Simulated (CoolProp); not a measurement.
Vapour pressure (MPa) of CF3OCH3 (HFE-143m): the reference equation beside estimates from Tc = 104.8 °C, pc = 3.645 MPa, ω = 0.289.

Model: reference Helmholtz-energy equation of state, Akasaka 2012, in CoolProp.

| T (°C) | reference | Lee-Kesler | Peng-Robinson |
|---|---|---|---|
| -22.35 | 0.1069 | 0.1065 | 0.1071 |
| -11.85 | 0.1648 | ? | 0.1647 |
| -1.25 | 0.2454 | 0.2467 | 0.2451 |
| 9.25 | 0.3522 | 0.3549 | 0.3517 |
| 19.75 | ? | 0.4953 | 0.4907 |
| 30.25 | 0.6677 | 0.6734 | 0.6680 |
| 40.75 | 0.8882 | 0.8950 | 0.8899 |
| 51.35 | 1.162 | 1.169 | ? |
| 61.85 | 1.490 | 1.498 | 1.499 |
| 72.35 | 1.884 | 1.892 | 1.898 |
| 82.85 | 2.353 | 2.362 | 2.373 |
| 93.35 | 2.909 | 2.920 | 2.931 |

### Question
What belongs in the gaps?

### Answer

- -11.85, Lee-Kesler: 0.1651
- 19.75, reference: 0.4911
- 51.35, Peng-Robinson: 1.166

Absolute difference from the reference over all 12 rows, mean and median: Lee-Kesler 0.6 and 0.5 %, Peng-Robinson 0.3 and 0.2 %.
